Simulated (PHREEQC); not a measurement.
PHREEQC input (ion-association model, phreeqc.dat):

```
SOLUTION 1
  temp 25
  units mol/kgw
  pH 7 charge
  N(5) 0.11
  B 0.054
END
```

Output (species under 1e-12 mol/kgw left out):

```
Initial solution 1.

-----------------------------Solution composition------------------------------

	Elements           Molality       Moles

	B                 5.400e-02   5.400e-02
	N(5)              1.100e-01   1.100e-01

----------------------------Description of solution----------------------------

                                       pH  =   1.044      Charge balance
                                       pe  =   4.000
    Specific Conductance (µS/cm,  25°C)  = 38341
                        Density (g/cm³)  =   1.00189
                               Volume (L)  =   1.00836
                        Activity of water  =   0.995
                 Ionic strength (mol/kgw)  =   1.100e-01
                       Mass of water (kg)  =   1.000e+00
                 Total alkalinity (eq/kg)  =  -1.100e-01
                       Temperature (°C)  =  25.00
                  Electrical balance (eq)  =   8.776e-17
 Percent error, 100*(Cat-|An|)/(Cat+|An|)  =   0.00
                               Iterations  =   7
                                  Total H  = 1.112844e+02
                                  Total O  = 5.599822e+01

----------------------------Distribution of species----------------------------

                                               Log       Log       Log    mole V
   Species          Molality    Activity  Molality  Activity     Gamma  cm³/mol

   H+              1.100e-01   9.036e-02    -0.959    -1.044    -0.085      0.00
   H2O             5.551e+01   9.953e-01     1.744    -0.002     0.000     18.07
B             5.400e-02
   H3BO3           5.400e-02   5.539e-02    -1.268    -1.257     0.011     39.23
   H2BO3-          4.546e-10   3.527e-10    -9.342    -9.453    -0.110     (0)
N(5)          1.100e-01
   NO3-            1.100e-01   8.202e-02    -0.959    -1.086    -0.127     29.78

------------------------------Saturation indices-------------------------------

  Phase               SI** log IAP   log K(298 K,   1 atm)

  H2(g)           -10.14    -13.24   -3.10  H2
  H2O(g)           -1.50     -0.00    1.50  H2O
  O2(g)           -63.02    -65.91   -2.89  O2

**For a gas, SI = log10(fugacity). Fugacity = pressure * phi / 1 atm.
  For ideal gases, phi = 1.
```

Precipitation was switched off in this run. Species that the database lacks are ignored. Rows of some solids may be left out of the saturation table. The pe isn't typed and stays at its default of 4, so the indices of metals, sulfur and redox gases mean little.
